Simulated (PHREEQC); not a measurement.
**Polishing slurry liquid: an equilibrium model**

Solution (25 °C): 59 mmol/kgw KOH, 0.00083 mmol/kgw H4SiO4 and 0.1 mmol/kgw CO2. Closed to the air; pH follows from the charge balance.

Computed with PHREEQC (ion-association model, wateq4f.dat).

Question: Give the saturation index SI = log(IAP/K) of Chalcedony (SiO2), Quartz (SiO2), before anything precipitates. Which could form?

Answer: Chalcedony -5.66; Quartz -5.23. All of them are undersaturated. (pH 12.67.)
